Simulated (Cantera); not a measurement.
Cantera run:

```python
import numpy as np
import cantera as ct

gas_names = """
    O NO O3 N2
""".split()
cond_names = """
    VN(s) V2O4(I) V2O4(II) V2O4(L) VO(s) VO(L) V2O3(s) V2O3(L) V2O5(s) V2O5(L) V(cr) V(L)
""".split()


# ... load() reads the species with a 1 bar reference pressure and builds the phases ...
species = {s.name: s for s in load("nasa_gas.yaml", gas_names) + load("nasa_condensed.yaml", cond_names)}
# Each term lists the table entries of one substance; the one whose range holds T is used.
reactions = {
    '6 O(g) + 2 VN = V2O4 + 2 NO(g)':
        [(-6, ['O']), (-2, ['VN(s)']), (1, ['V2O4(I)', 'V2O4(II)', 'V2O4(L)']), (2, ['NO'])],
    '6 VO + O3(g) = 3 V2O3':
        [(-6, ['VO(s)', 'VO(L)']), (-1, ['O3']), (3, ['V2O3(s)', 'V2O3(L)'])],
    '3 V2O5 = 5 O3(g) + 6 V':
        [(-3, ['V2O5(s)', 'V2O5(L)']), (5, ['O3']), (6, ['V(cr)', 'V(L)'])],
    'V2O4 + 2 N2(g) = 4 NO(g) + 2 V':
        [(-1, ['V2O4(I)', 'V2O4(II)', 'V2O4(L)']), (-2, ['N2']), (4, ['NO']), (2, ['V(cr)', 'V(L)'])],
}


def pick(names, T):
    return next(species[n] for n in names if species[n].thermo.min_temp <= T <= species[n].thermo.max_temp)


results = []
for label, terms in reactions.items():
    print(label)
    print("     T/K   dH/kJ  dS/(J/K)   dG/kJ   log10 K")
    for T in [1050, 1200, 1350, 1500, 1650, 1800, 1950, 2100, 2250]:
        used = [(nu, pick(names, T)) for nu, names in terms]
        dH = sum(nu * s.thermo.h(T) for nu, s in used) / 1e6
        dS = sum(nu * s.thermo.s(T) for nu, s in used) / 1e3
        dG = dH - T * dS / 1e3
        logK = -dG * 1e6 / (ct.gas_constant * T * np.log(10))
        results.append((label, T, dH, dS, dG, logK, [s.name for _, s in used]))
        print(f"{T:8g} {dH:8.1f} {dS:8.1f} {dG:8.1f} {logK:8.2f}")
```

It prints:

```
6 O(g) + 2 VN = V2O4 + 2 NO(g)
     T/K   dH/kJ  dS/(J/K)   dG/kJ   log10 K
    1050  -2305.4   -507.8  -1772.2    88.16
    1200  -2305.9   -508.2  -1696.0    73.82
    1350  -2306.1   -508.4  -1619.7    62.67
    1500  -2306.3   -508.5  -1543.5    53.75
    1650  -2306.3   -508.5  -1467.2    46.45
    1800  -2306.1   -508.5  -1390.9    40.36
    1950  -2189.3   -444.3  -1323.0    35.44
    2100  -2184.3   -441.8  -1256.6    31.26
    2250  -2179.6   -439.6  -1190.5    27.64
6 VO + O3(g) = 3 V2O3
     T/K   dH/kJ  dS/(J/K)   dG/kJ   log10 K
    1050  -1203.7   -170.5  -1024.6    50.97
    1200  -1204.6   -171.3   -999.0    43.48
    1350  -1205.7   -172.2   -973.2    37.66
    1500  -1207.0   -173.1   -947.3    32.99
    1650  -1208.6   -174.1   -921.3    29.16
    1800  -1210.4   -175.2   -895.1    25.97
    1950  -1212.5   -176.3   -868.7    23.27
    2100  -1538.0   -334.1   -836.4    20.80
    2250  -1526.5   -328.8   -786.6    18.26
3 V2O5 = 5 O3(g) + 6 V
     T/K   dH/kJ  dS/(J/K)   dG/kJ   log10 K
    1050   5101.0    666.7   4401.0  -218.93
    1200   5084.9    652.3   4302.1  -187.26
    1350   5070.5    641.0   4205.2  -162.70
    1500   5058.6    632.6   4109.7  -143.11
    1650   5049.7    626.9   4015.2  -127.11
    1800   5044.4    623.9   3921.5  -113.80
    1950   5043.2    623.2   3828.0  -102.54
    2100   5046.5    624.8   3734.4   -92.89
    2250   5192.3    691.4   3636.7   -84.42
V2O4 + 2 N2(g) = 4 NO(g) + 2 V
     T/K   dH/kJ  dS/(J/K)   dG/kJ   log10 K
    1050   1763.2    356.6   1388.8   -69.09
    1200   1758.7    352.6   1335.6   -58.14
    1350   1754.3    349.1   1283.0   -49.64
    1500   1750.0    346.1   1230.9   -42.86
    1650   1745.8    343.4   1179.2   -37.33
    1800   1741.7    341.0   1127.9   -32.73
    1950   1621.2    274.9   1085.2   -29.07
    2100   1612.9    270.7   1044.3   -25.98
    2250   1651.2    288.2   1002.7   -23.28
```

Source: NASA polynomial tables (part measured, part estimated), evaluated in Cantera. VN, VO: taken at fixed stoichiometry. Condensed species are held in their standard states even where they would react or evaporate.
